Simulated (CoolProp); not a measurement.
The fluid at 293.15 K and 0.117 MPa is compressed adiabatically to 0.294 MPa with isentropic efficiency 0.9. The same conditions are run with several fluids, on thermodynamics alone (safety and materials aside).

Model: reference Helmholtz-energy equation of state of each fluid (propylene: Lemmon 2013; c-C4F8 (RC318): Platzer 1990; R134a: Tillner-Roth 1994; R1234yf: Lemmon 2022; R1123: Akasaka 2020), in CoolProp. The equations of Platzer and Polt are older, rougher fits.

```csv
fluid,work (kJ/kg),final temperature (K),final density (kg/m³)
propylene,61.5,333.7,4.60
c-C4F8 (RC318),12.1,311.0,24.7
R134a,24.8,324.6,11.6
R1234yf,21.9,319.7,13.3
R1123,31.6,331.1,8.97
```
